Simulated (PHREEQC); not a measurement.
## Copper plating or etch bath: speciation

A solution holds 35 mmol/kgw CuSO4, 5.5 mmol/kgw HCl and 0.22 mmol/kgw KCl, at 45 °C. Closed to the air; pH follows from the charge balance.

Computed with PHREEQC (ion-association model, wateq4f.dat).

### Question
Give the saturation index SI = log(IAP/K) of Chalcanthite (CuSO4:5H2O), Cu(OH)2 (Cu(OH)2), Tenorite (CuO), Atacamite (Cu2(OH)3Cl), before anything precipitates. Which could form?

### Answer
Chalcanthite -1.65; Cu(OH)2 -4.66; Tenorite -3.64; Atacamite -4.97. All of them are undersaturated. (pH 2.67.)

Constants without temperature data keep their 25 °C values here.

A positive SI says that a solid can form, not how fast.
